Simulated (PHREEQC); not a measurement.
PHREEQC input (ion-association model, wateq4f.dat):

```
SOLUTION 1
  temp 73
  units mol/kgw
  pH 7 charge
  S(6) 7.5e-05
  Ca 7.5e-05
  F 0.08
  Na 0.08
  Cl 0.00225
  K 0.00225
END
```

Output (species under 1e-12 mol/kgw left out):

```
Initial solution 1.

-----------------------------Solution composition------------------------------

	Elements           Molality       Moles

	Ca                7.500e-05   7.500e-05
	Cl                2.250e-03   2.250e-03
	F                 8.000e-02   8.000e-02
	K                 2.250e-03   2.250e-03
	Na                8.000e-02   8.000e-02
	S(6)              7.500e-05   7.500e-05

----------------------------Description of solution----------------------------

                                       pH  =   7.555      Charge balance
                                       pe  =   4.000
                        Activity of water  =   0.997
                 Ionic strength (mol/kgw)  =   8.044e-02
                       Mass of water (kg)  =   1.000e+00
                 Total alkalinity (eq/kg)  =  -5.508e-14
                       Temperature (°C)  =  73.00
                  Electrical balance (eq)  =  -4.886e-12
 Percent error, 100*(Cat-|An|)/(Cat+|An|)  =  -0.00
                               Iterations  =   4
                                  Total H  = 1.110125e+02
                                  Total O  = 5.550653e+01

----------------------------Distribution of species----------------------------

                                               Log       Log       Log    mole V
   Species          Molality    Activity  Molality  Activity     Gamma  cm³/mol

   OH-             8.381e-06   6.366e-06    -5.077    -5.196    -0.119     (0)
   H+              3.393e-08   2.785e-08    -7.469    -7.555    -0.086      0.00
   H2O             5.551e+01   9.972e-01     1.744    -0.001     0.000     18.46
Ca            7.500e-05
   Ca+2            4.520e-05   1.726e-05    -4.345    -4.763    -0.418     (0)
   CaF+            2.969e-05   2.334e-05    -4.527    -4.632    -0.104     (0)
   CaSO4           1.144e-07   1.166e-07    -6.941    -6.933     0.008     (0)
   CaOH+           1.295e-10   1.025e-10    -9.888    -9.989    -0.101     (0)
Cl            2.250e-03
   Cl-             2.250e-03   1.714e-03    -2.648    -2.766    -0.118     (0)
F             8.000e-02
   F-              7.793e-02   5.920e-02    -1.108    -1.228    -0.119     (0)
   NaF             2.027e-03   2.065e-03    -2.693    -2.685     0.008     (0)
   CaF+            2.969e-05   2.334e-05    -4.527    -4.632    -0.104     (0)
   HF              6.203e-06   6.319e-06    -5.207    -5.199     0.008     (0)
   HF2-            2.145e-06   1.629e-06    -5.669    -5.788    -0.119     (0)
   H2F2            1.564e-11   1.593e-11   -10.806   -10.798     0.008     (0)
K             2.250e-03
   K+              2.249e-03   1.713e-03    -2.648    -2.766    -0.118     (0)
   KSO4-           7.258e-07   5.698e-07    -6.139    -6.244    -0.105     (0)
Na            8.000e-02
   Na+             7.796e-02   6.062e-02    -1.108    -1.217    -0.109     (0)
   NaF             2.027e-03   2.065e-03    -2.693    -2.685     0.008     (0)
   NaSO4-          1.157e-05   9.085e-06    -4.937    -5.042    -0.105     (0)
S(6)          7.500e-05
   SO4-2           6.259e-05   2.301e-05    -4.204    -4.638    -0.435     (0)
   NaSO4-          1.157e-05   9.085e-06    -4.937    -5.042    -0.105     (0)
   KSO4-           7.258e-07   5.698e-07    -6.139    -6.244    -0.105     (0)
   CaSO4           1.144e-07   1.166e-07    -6.941    -6.933     0.008     (0)
   HSO4-           2.707e-10   2.094e-10    -9.568    -9.679    -0.111     (0)

------------------------------Saturation indices-------------------------------

  Phase               SI** log IAP   log K(346 K,   1 atm)

  Fluorite          3.02     -7.22  -10.24  CaF2
  Gypsum           -4.70     -9.40   -4.71  CaSO4:2H2O
  H2(g)           -23.11    -26.44   -3.33  H2
  H2O(g)           -0.44     -0.00    0.44  H2O
  Halite           -5.66     -3.98    1.68  NaCl
  Mirabilite       -7.90     -7.08    0.82  Na2SO4:10H2O
  O2(g)           -23.07    -26.16   -3.09  O2
  Portlandite      -9.30     10.34   19.65  Ca(OH)2
  Thenardite       -6.84     -7.07   -0.24  Na2SO4

**For a gas, SI = log10(fugacity). Fugacity = pressure * phi / 1 atm.
  For ideal gases, phi = 1.
```

Precipitation was switched off in this run. Saturation is exceeded, for instance for Fluorite; the values hold only as long as no solid forms. Species that the database lacks are ignored. Constants without temperature data keep their 25 °C values here. Rows of some solids may be left out of the saturation table. The pe isn't typed and stays at its default of 4, so the indices of metals, sulfur and redox gases mean little. Solids whose constants lack an enthalpy keep their 25 °C log K in the table.
